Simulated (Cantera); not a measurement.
A closed system holds: 1 mol Si3N4, a varied amount of H2O, 100 mol H2, 0.41 mol O2, equilibrated at 10000 Pa.

Equilibrium computed with Cantera from the NASA thermochemical tables; the gas is ideal and each condensed phase is pure. Candidate condensed phases: H2O, Si, SiO2, Si2N2O, Si3N4; 35 gas species. Mutual solubility and eutectic melting of coexisting phases are not modelled. The tables hold silica as quartz up to 1696 K and as liquid above; real silica turns to tridymite and cristobalite and melts near 1996 K. Equilibrium is a limit: real reactors are often held back by kinetics, nucleation or transport.

Question: What condenses at these points (T in K, n(H2O) in mol): (1200, 0.16); (1500, 1.8); (2200, 1.8); (1400, 1.4); (1800, 1.7); (1800, 0.44); (1400, 1.1); (2100, 1.6)?

Answer: 
```json
[
 {"T (K)": "1200", "n(H2O) in mol": "0.16", "condensed phases": "Si2N2O + Si3N4", "Si condensed (%)": "100.0"},
 {"T (K)": "1500", "n(H2O) in mol": "1.8", "condensed phases": "SiO2 + Si2N2O", "Si condensed (%)": "99.2"},
 {"T (K)": "2200", "n(H2O) in mol": "1.8", "condensed phases": "gas only", "Si condensed (%)": "0.0"},
 {"T (K)": "1400", "n(H2O) in mol": "1.4", "condensed phases": "SiO2 + Si2N2O", "Si condensed (%)": "100.0"},
 {"T (K)": "1800", "n(H2O) in mol": "1.7", "condensed phases": "Si + Si2N2O", "Si condensed (%)": "30.8"},
 {"T (K)": "1800", "n(H2O) in mol": "0.44", "condensed phases": "Si", "Si condensed (%)": "57.7"},
 {"T (K)": "1400", "n(H2O) in mol": "1.1", "condensed phases": "SiO2 + Si2N2O", "Si condensed (%)": "100.0"},
 {"T (K)": "2100", "n(H2O) in mol": "1.6", "condensed phases": "Si", "Si condensed (%)": "12.9"}
]
```
